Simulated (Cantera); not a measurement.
Source: NASA polynomial tables (part measured, part estimated), evaluated in Cantera. Values are per mole of reaction as written; species without (g) are pure solids or liquids, kept so even where they would boil at 1 bar.

Task: Between 300 and 1975 K, where is each reaction favourable under standard conditions?
- Cl₂(g) + Mg(g) = MgCl₂
- 2 Cl(g) + MgF₂ = MgCl₂(g) + F₂(g)

Result: 
- Cl₂(g) + Mg(g) = MgCl₂: ΔG° is -704 kJ at 300 K and -323 kJ at 1975 K; it stays negative (K > 1). ΔH° is -697 kJ and ΔS° -189 J/K at 1975 K.
- 2 Cl(g) + MgF₂ = MgCl₂(g) + F₂(g): ΔG° is 462 kJ at 300 K and 373 kJ at 1975 K; it stays positive (K < 1). ΔH° is 383 kJ and ΔS° 5 J/K at 1975 K.
